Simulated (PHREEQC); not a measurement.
Predominance of Pb at 40 °C: total Pb 0.0003 mol/kgw, in an inert sodium salt; pH is set by adding NaOH or an inert acid, and the ionic strength runs from 0.0025 to 0.53 mol/kgw over the map. No CO2 enters from the air. The second axis is log10 of total S(6) in mol/kgw; Pb is present as Pb, under 0.21 atm of O2. Only these solids could form: Litharge, Anglesite, Larnakite.  Each point names the form that holds most of the Pb.

Equilibrium calculation in PHREEQC: ion-association model, wateq4f.dat.

```
log total S(6) | pH from 1 to 9 in steps of 0.67
  -0.9 | b b b b b b b b b c c c c
 -1.32 | b b b b b b b b b c c c c
 -1.73 | b b b b b b b b b c c c c
 -2.15 | a b b b b b b b c c c c c
 -2.57 | a b b b b b b b c c c c c
 -2.98 | a a b b b b b b c c c c c
  -3.4 | a a a a b b b c c c c c c
 -3.82 | a a a a a a a a c c c c c
 -4.23 | a a a a a a a a a a c c c
 -4.65 | a a a a a a a a a a a d d
 -5.07 | a a a a a a a a a a d d e
 -5.48 | a a a a a a a a a a d d e
  -5.9 | a a a a a a a a a a d d e
```

Key: a = Pb+2, b = Anglesite (solid), c = Larnakite (solid), d = Pb3(OH)4+2, e = Litharge (solid).

Phases and species missing from the database can't appear, and slow reactions may keep a real system off this map. Constants without temperature data keep their 25 °C values here.
